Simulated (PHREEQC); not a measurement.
**Acid mine or pickling water**

A made-up water analysis in mmol/kgw, 20 °C, pH 2.89, pe 8.1:

```json
[
 {"constituent": "Na", "mmol/kgw": "2.65"},
 {"constituent": "K", "mmol/kgw": "5.86"},
 {"constituent": "Ca", "mmol/kgw": "5.24"},
 {"constituent": "Mg", "mmol/kgw": "0.722"},
 {"constituent": "Cl", "mmol/kgw": "3.15"},
 {"constituent": "S(6)", "mmol/kgw": "9.68"},
 {"constituent": "Sr", "mmol/kgw": "0.0518"},
 {"constituent": "Mn(2)", "mmol/kgw": "0.2"}
]
```

Valence states are taken as typed.

Computed with PHREEQC (ion-association model, phreeqc.dat).

Each row changes one thing in this solution. This is a speciation only: nothing precipitates in the calculation.

```
case                                             ionic strength (mol/kgw)  SO4-2 (mol/kgw)  Ca+2 (mol/kgw)  HSO4- (mol/kgw)  Mg+2 (mol/kgw)  Mn+2 (mol/kgw)  SI of Celestite (SrSO4)  SI of Gypsum (CaSO4:2H2O)
-----------------------------------------------  ------------------------  ---------------  --------------  ---------------  --------------  --------------  -----------------------  -------------------------
as made                                                            0.0306          0.00732         0.00386         0.000513        0.000504        0.000149                    -0.47                      -0.51
all concentrations times 3 at the same typed pH                    0.0824           0.0199          0.0100          0.00113         0.00128        0.000386                    +0.14                      +0.10
K from 5.86 to 17.6 mmol/kgw                                       0.0365          0.00721         0.00396         0.000489        0.000519        0.000152                    -0.51                      -0.55
```

Some of these states are supersaturated (in Celestite, Gypsum, for instance).
